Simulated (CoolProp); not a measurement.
A single-stage vapour-compression cycle with the fluid: evaporating at 318.15 K (dew point), condensing at 357.15 K (bubble point), superheat 5 K, subcooling 2 K, compressor efficiency 0.75, no pressure losses. The same conditions are run with several fluids, on thermodynamics alone (safety and materials aside).

Computed with CoolProp (reference Helmholtz-energy equation of state of each fluid (R1234yf: Lemmon 2022; n-hexane: Thol 2019; R1234ze(Z): Akasaka 2019; n-pentane: Thol 2019; propane: Lemmon 2009; isobutene: Lemmon 2005)).

**Question.** Rank R1234yf, n-hexane, R1234ze(Z), n-pentane, propane, isobutene by cooling COP, highest first.

**Answer.** n-hexane (5.23), n-pentane (5.15), R1234ze(Z) (5.06), isobutene (4.90), propane (3.89), R1234yf (3.70)

```
fluid       pressure ratio  discharge temperature (K)  refrigerating effect (kJ/kg)  volumetric capacity (kJ/m³)
----------  --------------  -------------------------  ----------------------------  ---------------------------
R1234yf               2.37                      365.2                          71.8                         4560
n-hexane              3.55                      357.1                           271                          402
R1234ze(Z)            2.80                      366.2                           146                         2340
n-pentane             2.99                      357.2                           266                         1030
propane               2.20                      370.0                           184                         6050
isobutene             2.48                      363.5                           247                         3150
```

The compression ends wet for: n-hexane; n-pentane.
